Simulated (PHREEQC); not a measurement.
Model water analysis in mmol/kgw, 45 °C, pH 3.47, pe 10.9:

```json
[
 {"constituent": "Na", "mmol/kgw": "82"},
 {"constituent": "K", "mmol/kgw": "1.12"},
 {"constituent": "Ca", "mmol/kgw": "0.266"},
 {"constituent": "Mg", "mmol/kgw": "0.621"},
 {"constituent": "Cl", "mmol/kgw": "2.72"},
 {"constituent": "S(6)", "mmol/kgw": "41.1"},
 {"constituent": "Ni", "mmol/kgw": "0.036"},
 {"constituent": "O(0) (counted as O atoms)", "mmol/kgw": "0.52"},
 {"constituent": "Si", "mmol/kgw": "0.6"},
 {"constituent": "Cu(2)", "mmol/kgw": "0.111"},
 {"constituent": "Li", "mmol/kgw": "2.1"}
]
```

Valence states are taken as typed.

Computed with PHREEQC (ion-association model, wateq4f.dat).

Question: Give the saturation index SI = log(IAP/K) of Gypsum (CaSO4:2H2O), Mirabilite (Na2SO4:10H2O), Cu(OH)2 (Cu(OH)2), Epsomite (MgSO4:7H2O), before anything precipitates. Which could form?

Answer: Gypsum -1.64; Mirabilite -4.15; Cu(OH)2 -5.68; Epsomite -3.98. All of them are undersaturated. (pH 3.47.)

Constants without temperature data keep their 25 °C values here.
